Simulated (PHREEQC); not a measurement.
## Arsenic or selenium liquor with buffer: an equilibrium model

Solution A (0.0014 mol NaAsO2, 0.052 mol H2SO4 and 0.0018 mol CaCl2 per kg of water) is mixed with solution B (4.1 mmol/kgw NaH2PO4 and 17 mmol/kgw Na2SO4) at 25 °C; shares are by mass of water, 1 kg in all. The system is closed to oxygen. CO2 from the air is kept out. Solids allowed: Gypsum, Portlandite, Hydroxyapatite, Arsenolite, Halite, Mirabilite. Others were left out.

The numbers come from PHREEQC with the ion-association model, wateq4f.dat.

```json
[
 {"share of solution B": "0", "pH": "1.27", "H2PO4- (mol/kgw)": "0", "H3PO4 (mol/kgw)": "0"},
 {"share of solution B": "0.1", "pH": "1.31", "H2PO4- (mol/kgw)": "6.18e-5", "H3PO4 (mol/kgw)": "0.000347"},
 {"share of solution B": "0.2", "pH": "1.37", "H2PO4- (mol/kgw)": "0.000137", "H3PO4 (mol/kgw)": "0.000682"},
 {"share of solution B": "0.3", "pH": "1.43", "H2PO4- (mol/kgw)": "0.000230", "H3PO4 (mol/kgw)": "0.000998"},
 {"share of solution B": "0.4", "pH": "1.50", "H2PO4- (mol/kgw)": "0.000350", "H3PO4 (mol/kgw)": "0.00129"},
 {"share of solution B": "0.5", "pH": "1.59", "H2PO4- (mol/kgw)": "0.000507", "H3PO4 (mol/kgw)": "0.00154"},
 {"share of solution B": "0.6", "pH": "1.70", "H2PO4- (mol/kgw)": "0.000725", "H3PO4 (mol/kgw)": "0.00173"},
 {"share of solution B": "0.7", "pH": "1.83", "H2PO4- (mol/kgw)": "0.00104", "H3PO4 (mol/kgw)": "0.00182"},
 {"share of solution B": "0.8", "pH": "2.02", "H2PO4- (mol/kgw)": "0.00154", "H3PO4 (mol/kgw)": "0.00174"},
 {"share of solution B": "0.9", "pH": "2.35", "H2PO4- (mol/kgw)": "0.00240", "H3PO4 (mol/kgw)": "0.00128"},
 {"share of solution B": "1", "pH": "4.86", "H2PO4- (mol/kgw)": "0.00406", "H3PO4 (mol/kgw)": "6.67e-6"}
]
```

H3PO4, which wateq4f.dat lacks, is added to it with the constant of phreeqc.dat.
